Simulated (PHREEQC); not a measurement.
Part of a PHREEQC output (ion-association model, phreeqc.dat) (species under 1e-09 mol/kgw left out):

```
Initial solution 1.

-----------------------------Solution composition------------------------------

	Elements           Molality       Moles

	Cl                7.500e-03   7.500e-03
	F                 1.330e-02   1.330e-02
	N(-3)             4.700e-03   4.700e-03
	P                 2.350e-04   2.350e-04
	Si                1.950e-03   1.950e-03

----------------------------Description of solution----------------------------

                                       pH  =   2.224      Charge balance
                                       pe  =   4.000
    Specific Conductance (µS/cm,  25°C)  = 3006
                        Density (g/cm³)  =   0.99781
                               Volume (L)  =   1.00291
                        Activity of water  =   1.000
                 Ionic strength (mol/kgw)  =   1.293e-02
                       Mass of water (kg)  =   1.000e+00
                 Total alkalinity (eq/kg)  =  -1.634e-02
                       Temperature (°C)  =  25.00
                           Pressure (atm)  = 10.00
                  Electrical balance (eq)  =  -1.391e-11
 Percent error, 100*(Cat-|An|)/(Cat+|An|)  =  -0.00
                               Iterations  =  12
                                  Total H  = 1.110428e+02
                                  Total O  = 5.550841e+01

----------------------------Distribution of species----------------------------

                                               Log       Log       Log    mole V
   Species          Molality    Activity  Molality  Activity     Gamma  cm³/mol

   H+              6.599e-03   5.971e-03    -2.181    -2.224    -0.043      0.00
   H2O             5.551e+01   9.996e-01     1.744    -0.000     0.000     18.06
Cl            7.500e-03
   Cl-             7.500e-03   6.672e-03    -2.125    -2.176    -0.051     18.16
F             1.330e-02
   HF              3.087e-03   3.096e-03    -2.510    -2.509     0.001     12.52
   SiF6-2          1.635e-03   1.043e-03    -2.786    -2.982    -0.195     42.85
   F-              3.910e-04   3.475e-04    -3.408    -3.459    -0.051     -1.21
   HF2-            4.614e-06   4.111e-06    -5.336    -5.386    -0.050     22.14
N(-3)         4.700e-03
   NH4+            4.700e-03   4.160e-03    -2.328    -2.381    -0.053     18.05
P             2.350e-04
   H2PO4-          1.320e-04   1.181e-04    -3.879    -3.928    -0.048     33.29
   H3PO4           1.030e-04   1.033e-04    -3.987    -3.986     0.001     47.37
   HPO4-2          1.945e-09   1.240e-09    -8.711    -8.907    -0.195      7.05
Si            1.950e-03
   SiF6-2          1.635e-03   1.043e-03    -2.786    -2.982    -0.195     42.85
   H4SiO4          3.145e-04   3.155e-04    -3.502    -3.501     0.001     52.09

------------------------------Saturation indices-------------------------------

  Phase               SI** log IAP   log K(298 K,  10 atm)

  Chalcedony        0.05     -3.50   -3.55  SiO2
  H2(g)           -12.50    -15.60   -3.11  H2
  H2O(g)           -1.50     -0.00    1.50  H2O
  NH3(g)          -11.19     -9.40    1.79  NH3
  O2(g)           -58.29    -61.18   -2.90  O2
  Quartz            0.48     -3.50   -3.98  SiO2
  SiO2(a)          -0.79     -3.50   -2.71  SiO2

**For a gas, SI = log10(fugacity). Fugacity = pressure * phi / 1 atm.
  For ideal gases, phi = 1.
```

What share of the Si does its main species hold, and what mean charge does dissolved Si carry?

SiF6-2 holds 84 % of the Si; over all its species the charge per Si is -1.68.

No solid was allowed to form. Examples of supersaturated solids here: Quartz (slow to form). Others may be too. SiF6-2 is the database's only silicon fluoride. Rows of some solids may be left out of the saturation table. The pe isn't typed and stays at its default of 4, so the indices of metals, sulfur and redox gases mean little. The printed conductance leaves out ions that have no diffusion coefficient in the database.
